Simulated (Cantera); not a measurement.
Input: 1 mol Fe2O3, a varied amount of H2O, equilibrated at 375 Torr.

Method: chemical equilibrium by Gibbs-energy minimisation in Cantera with the NASA 1993 tables (ideal gas, pure condensed phases). Candidate condensed phases: Fe, FeO, Fe(OH)2, Fe(OH)3, Fe2O3, Fe3O4, H2O; 12 gas species. Mutual solubility and eutectic melting of coexisting phases are not modelled. Kinetics and transport are ignored.

What condenses at these points (T in K, n(H2O) in mol): (1098, 1.4); (1023, 0.39); (1323, 1.2); (1623, 1.4); (948, 0.46); (1473, 0.39)?


```tsv
T (K)	n(H2O) in mol	condensed phases	Fe condensed (%)
1098	1.4	Fe2O3	100.0
1023	0.39	Fe2O3	100.0
1323	1.2	Fe2O3 + Fe3O4	100.0
1623	1.4	Fe3O4	100.0
948	0.46	Fe2O3	100.0
1473	0.39	Fe2O3 + Fe3O4	100.0
```
